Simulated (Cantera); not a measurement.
A closed system holds: 1 mol HF, 0.14 mol SO2, 0.22 mol O2, at 575 K and 4.10 bar.

Method: chemical equilibrium by Gibbs-energy minimisation in Cantera with the NASA 1993 tables (ideal gas, pure condensed phases). Candidate condensed phases: H2O, H2SO4, S; 43 gas species. Rates play no part.

Base state: HF 0.732, O2 0.130, HSO3F 0.0882, SO2F2 0.0217, H2O 0.0158, H2SO4 0.00596, SO3 0.00536, H2F2 0.00120 (mole fractions); condensed: gas only.

Question: What changes in the equilibrium state with this change: temperature from 575 K to 898 K?

Answer: 
| species | before | after |
|---|---|---|
| HF | 0.732 | 0.759 |
| O2 | 0.130 | 0.125 |
| SO3 | 0.00536 | 0.0818 |
| HSO3F | 0.0882 | 0.00263 |
| SO2 | 6.38e-7 | 0.0166 |
| SO2F2 | 0.0217 | 0.00769 |
| H2O | 0.0158 | 0.00765 |
| H2SO4 | 0.00596 | 3.78e-5 |
| H2F2 | 0.00120 | 0.000138 |
